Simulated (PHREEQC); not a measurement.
PHREEQC input (ion-association model, wateq4f.dat):

```
SOLUTION 1
  temp 25
  units mol/kgw
  pH 7 charge
  N(5) 0.188
  Cu(2) 0.094
  Cl 0.00054
  Fe(3) 0.00018
END
```

Output (species under 1e-10 mol/kgw left out):

```
Initial solution 1.

-----------------------------Solution composition------------------------------

	Elements           Molality       Moles

	Cl                5.400e-04   5.400e-04
	Cu(2)             9.400e-02   9.400e-02
	Fe(3)             1.800e-04   1.800e-04
	N(5)              1.880e-01   1.880e-01

----------------------------Description of solution----------------------------

                                       pH  =   3.716      Charge balance
                                       pe  =   4.000
                        Activity of water  =   0.995
                 Ionic strength (mol/kgw)  =   2.826e-01
                       Mass of water (kg)  =   1.000e+00
                 Total alkalinity (eq/kg)  =  -3.600e-04
                       Temperature (°C)  =  25.00
                  Electrical balance (eq)  =  -1.950e-13
 Percent error, 100*(Cat-|An|)/(Cat+|An|)  =  -0.00
                               Iterations  =   8
                                  Total H  = 1.110129e+02
                                  Total O  = 5.607046e+01

----------------------------Distribution of species----------------------------

                                               Log       Log       Log    mole V
   Species          Molality    Activity  Molality  Activity     Gamma  cm³/mol

   H+              2.453e-04   1.924e-04    -3.610    -3.716    -0.105      0.00
   H2O             5.551e+01   9.952e-01     1.744    -0.002     0.000     18.07
Cl            5.400e-04
   Cl-             5.028e-04   3.446e-04    -3.299    -3.463    -0.164     (0)
   CuCl+           3.718e-05   2.574e-05    -4.430    -4.589    -0.160     (0)
   FeCl+2          3.190e-08   8.409e-09    -7.496    -8.075    -0.579     (0)
   CuCl2           4.464e-09   4.764e-09    -8.350    -8.322     0.028     (0)
Cu(2)         9.400e-02
   Cu+2            9.395e-02   2.775e-02    -1.027    -1.557    -0.530     (0)
   CuCl+           3.718e-05   2.574e-05    -4.430    -4.589    -0.160     (0)
   Cu2(OH)2+2      3.091e-06   9.016e-07    -5.510    -6.045    -0.535     (0)
   CuOH+           2.073e-06   1.435e-06    -5.683    -5.843    -0.160     (0)
   Cu(OH)2         1.453e-08   1.551e-08    -7.838    -7.809     0.028     (0)
   CuCl2           4.464e-09   4.764e-09    -8.350    -8.322     0.028     (0)
Fe(3)         1.800e-04
   FeOH+2          1.024e-04   2.698e-05    -3.990    -4.569    -0.579     (0)
   Fe(OH)2+        6.373e-05   4.622e-05    -4.196    -4.335    -0.140     (0)
   Fe+3            7.183e-06   8.080e-07    -5.144    -6.093    -0.949     (0)
   Fe2(OH)2+4      2.709e-06   1.960e-08    -5.567    -7.708    -2.141     (0)
   Fe3(OH)4+5      4.184e-07   1.892e-10    -6.378    -9.723    -3.345     (0)
   FeCl+2          3.190e-08   8.409e-09    -7.496    -8.075    -0.579     (0)
   Fe(OH)3         2.885e-08   3.079e-08    -7.540    -7.512     0.028     (0)
N(5)          1.880e-01
   NO3-            1.880e-01   1.248e-01    -0.726    -0.904    -0.178     (0)

------------------------------Saturation indices-------------------------------

  Phase               SI** log IAP   log K(298 K,   1 atm)

  Atacamite        -2.78      4.56    7.34  Cu2(OH)3Cl
  Cu(OH)2          -2.77      5.87    8.64  Cu(OH)2
  Cu2(OH)3NO3      -2.12      7.12    9.24  Cu2(OH)3NO3
  Fe(OH)2.7Cl.3     5.94      2.90   -3.04  Fe(OH)2.7Cl0.3
  Fe(OH)3(a)        0.16      5.05    4.89  Fe(OH)3
  Goethite          6.05      5.05   -1.00  FeOOH
  H2(g)           -15.43    -18.58   -3.15  H2
  H2O(g)           -1.51     -0.00    1.51  H2O
  Hematite         14.11     10.10   -4.01  Fe2O3
  Maghemite         3.72     10.10    6.39  Fe2O3
  Melanothallite  -12.21     -8.48    3.73  CuCl2
  O2(g)           -52.33    -55.22   -2.89  O2
  Tenorite         -1.75      5.87    7.62  CuO

**For a gas, SI = log10(fugacity). Fugacity = pressure * phi / 1 atm.
  For ideal gases, phi = 1.
```

Precipitation was switched off in this run. Examples of supersaturated solids here: Fe(OH)3(a), Hematite (slow to form). Others may be too. Rows of some solids may be left out of the saturation table. The pe isn't typed and stays at its default of 4, so the indices of metals, sulfur and redox gases mean little.
